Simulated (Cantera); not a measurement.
Input (Python, Cantera) and output of one run.

```python
import numpy as np
import cantera as ct

gas_names = """
    H N
""".split()
cond_names = """
    NH4CL(a) NH4CL(b) Ca(a) Ca(b) Ca(L) CaCL2(s) CaCL2(L)
""".split()


def load(file, names, dense=False):
    # The tables refer to 1 bar. Condensed volumes are neglected.
    table = {s.name: s for s in ct.Species.list_from_file(file)}
    out = []
    for n in names:
        d = dict(table[n].input_data)
        d["thermo"] = dict(d["thermo"], **{"reference-pressure": 1e5})
        if dense:
            d["equation-of-state"] = {"model": "constant-volume", "density": "1e6 g/cm^3"}
        out.append(ct.Species.from_dict(d))
    return out


species = {s.name: s for s in load("nasa_gas.yaml", gas_names) + load("nasa_condensed.yaml", cond_names)}
# Each term lists the table entries of one substance; the one whose range holds T is used.
reactions = {
    '2 NH4Cl + Ca = 8 H(g) + CaCl2 + 2 N(g)':
        [(-2, ['NH4CL(a)', 'NH4CL(b)']), (-1, ['Ca(a)', 'Ca(b)', 'Ca(L)']), (8, ['H']), (1, ['CaCL2(s)', 'CaCL2(L)']), (2, ['N'])],
}


def pick(names, T):
    return next(species[n] for n in names if species[n].thermo.min_temp <= T <= species[n].thermo.max_temp)


results = []
for label, terms in reactions.items():
    print(label)
    print("     T/K   dH/kJ  dS/(J/K)   dG/kJ   log10 K")
    for T in [350, 400, 450, 500, 550, 600, 650, 700]:
        used = [(nu, pick(names, T)) for nu, names in terms]
        dH = sum(nu * s.thermo.h(T) for nu, s in used) / 1e6
        dS = sum(nu * s.thermo.s(T) for nu, s in used) / 1e3
        dG = dH - T * dS / 1e3
        logK = -dG * 1e6 / (ct.gas_constant * T * np.log(10))
        results.append((label, T, dH, dS, dG, logK, [s.name for _, s in used]))
        print(f"{T:8g} {dH:8.1f} {dS:8.1f} {dG:8.1f} {logK:8.2f}")
```

It prints:

```
2 NH4Cl + Ca = 8 H(g) + CaCl2 + 2 N(g)
     T/K   dH/kJ  dS/(J/K)   dG/kJ   log10 K
     350   2526.5   1108.4   2138.5  -319.15
     400   2529.4   1116.2   2082.9  -272.00
     450   2531.5   1121.2   2027.0  -235.28
     500   2527.2   1111.5   1971.5  -205.95
     550   2530.7   1118.2   1915.7  -181.94
     600   2533.6   1123.2   1859.7  -161.90
     650   2535.9   1127.0   1803.4  -144.92
     700   2537.7   1129.6   1747.0  -130.36
```

Source: NASA polynomial tables (part measured, part estimated), evaluated in Cantera. Condensed species are held in their standard states even where they would react or evaporate.
